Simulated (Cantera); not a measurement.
**Metals in furnace atmospheres: Cu + NH3 + CO**

A closed system holds: 1 mol Cu, 0.23 mol NH3, a varied amount of CO, at 898.15 K and 0.0100 bar.

These are equilibrium values from Cantera (NASA tables, ideal gas, pure condensed phases), not measurements of a reactor. Candidate condensed phases: C, C6H6, C7H8, C8H18, Cu, CuO, Cu(OH)2, Cu2O, H2O; 139 gas species. Equilibrium is a limit: real reactors are often held back by kinetics, nucleation or transport.

| n(CO) (mol) | log p CO | log p H2 | log p CO2 | log p N2 | log p H2O | log p CH4 | n C(graphite) | n Cu(s) |
|---|---|---|---|---|---|---|---|---|
| 4.4 | -2.07 | -3.14 | -3.37 | -3.61 | -4.80 | -6.77 | 0.208 | 1.00 |
| 5.8 | -2.06 | -3.25 | -3.35 | -3.72 | -4.90 | -6.99 | 0.277 | 1.00 |
| 7.7 | -2.05 | -3.36 | -3.33 | -3.83 | -5.01 | -7.22 | 0.372 | 1.00 |
| 10 | -2.04 | -3.47 | -3.32 | -3.94 | -5.11 | -7.44 | 0.487 | 1.00 |
| 13 | -2.04 | -3.58 | -3.31 | -4.05 | -5.22 | -7.66 | 0.636 | 1.00 |
| 18 | -2.03 | -3.72 | -3.30 | -4.18 | -5.35 | -7.93 | 0.886 | 1.00 |
| 24 | -2.03 | -3.84 | -3.30 | -4.31 | -5.47 | -8.17 | 1.19 | 1.00 |
| 31 | -2.03 | -3.95 | -3.29 | -4.42 | -5.58 | -8.39 | 1.53 | 1.00 |
| 42 | -2.03 | -4.08 | -3.29 | -4.55 | -5.71 | -8.65 | 2.08 | 1.00 |
| 55 | -2.03 | -4.19 | -3.29 | -4.66 | -5.82 | -8.88 | 2.73 | 1.00 |
| 73 | -2.03 | -4.32 | -3.28 | -4.78 | -5.94 | -9.13 | 3.63 | 1.00 |
log p: log10 of the partial pressure in bar; n: condensed amount in mol.

From 4.4 mol CO to 73 mol CO the condensed part is C(graphite) + Cu(s).
